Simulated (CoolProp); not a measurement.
The fluid at 353.02 K and 0.0292 MPa is compressed adiabatically to 0.0581 MPa with isentropic efficiency 0.6. The same conditions are run with several fluids, on thermodynamics alone (safety and materials aside).

Model: reference Helmholtz-energy equation of state of each fluid (toluene: Lemmon 2006; R1336mzz(E): Akasaka 2023; R1234ze(Z): Akasaka 2019; CH2F2 (R32): Tillner-Roth 1997; R11: Jacobsen 1992), in CoolProp.

Problem. Rank toluene, R1336mzz(E), R1234ze(Z), CH2F2 (R32), R11 by work (kJ/kg), highest first.

Solution. CH2F2 (R32) (68.5), toluene (36.6), R1234ze(Z) (30.1), R11 (25.2), R1336mzz(E) (20.8)

```csv
fluid,final temperature (K),final density (kg/m³)
toluene,380.1,1.73
R1336mzz(E),377.0,3.07
R1234ze(Z),384.9,2.09
CH2F2 (R32),423.9,0.859
R11,393.6,2.46
```
